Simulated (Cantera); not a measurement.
Mixture: CH₃OH : O₂ : N₂ = 1 : 0.789 : 2.97 (molar parts), equivalence ratio 1.9, at 1.00 bar, adiabatic and at constant pressure. Ignition delay is the time to a rise of 400 K.

Detailed kinetics in Cantera: GRI-Mech 3.0 (53 species, 325 reactions). GRI-Mech 3.0 was tuned for natural gas; its chemistry of methanol as a main component is partial and can be far from experiment.

### Question
At T0 = 1448 K, what is the delay, and which 7 reactions control it most (d ln τ / d ln k, from doubling and halving each rate constant)?

### Answer
The delay is 0.304 ms.
| reaction | d ln τ / d ln k | faster rate |
|---|---|---|
| 2 OH (+M) <=> H2O2 (+M) | -0.28 | shortens it |
| CH2O + HO2 <=> H2O2 + HCO | -0.25 | shortens it |
| CH3 + OH (+M) <=> CH3OH (+M) | -0.21 | shortens it |
| CH2(S) + H2O (+M) <=> CH3OH (+M) | -0.16 | shortens it |
| CH3OH + OH <=> CH3O + H2O | -0.08 | shortens it |
| H + O2 <=> O + OH | -0.07 | shortens it |
| H2O2 + OH <=> H2O + HO2 | 0.05 | lengthens it |
